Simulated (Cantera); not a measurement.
## Cu + NH3 + CO (metals in furnace atmospheres)

A closed system holds: 1 mol Cu, 0.27 mol NH3, a varied amount of CO, equilibrated at 1552 °C and 101000 Pa.

Method: chemical equilibrium by Gibbs-energy minimisation in Cantera with the NASA 1993 tables (ideal gas, pure condensed phases). Candidate condensed phases: C, C6H6, C7H8, C8H18, Cu, CuO, Cu(OH)2, Cu2O, H2O; 139 gas species. The numbers say what is thermodynamically allowed, not how fast it happens.

```csv
n(CO) (mol),x CO,x H2,x N2,x Cu,x HCN,x H,x CO2,n Cu(l)
2.1,0.795,0.153,0.0510,0.000711,0.000200,0.000171,0.000126,0.998
2.6,0.827,0.129,0.0429,0.000711,0.000183,0.000157,0.000125,0.998
3.1,0.851,0.111,0.0370,0.000711,0.000169,0.000146,0.000124,0.997
3.7,0.872,0.0953,0.0317,0.000711,0.000156,0.000135,0.000121,0.997
4.4,0.890,0.0817,0.0272,0.000711,0.000144,0.000125,0.000117,0.996
5.2,0.905,0.0703,0.0234,0.000711,0.000133,0.000116,0.000113,0.996
6.2,0.919,0.0599,0.0200,0.000711,0.000122,0.000107,0.000108,0.995
7.5,0.932,0.0502,0.0167,0.000711,0.000111,9.80e-5,0.000102,0.994
8.9,0.942,0.0428,0.0142,0.000711,0.000102,9.05e-5,9.67e-5,0.993
11,0.952,0.0350,0.0116,0.000711,9.20e-5,8.18e-5,8.99e-5,0.992
13,0.959,0.0298,0.00992,0.000711,8.45e-5,7.55e-5,8.46e-5,0.990
15,0.964,0.0260,0.00864,0.000711,7.86e-5,7.05e-5,8.01e-5,0.989
```
x: gas mole fraction; n: condensed amount in mol.

From 2.1 mol CO to 15 mol CO the condensed part is Cu(l). The main Cu-bearing gas is Cu throughout.
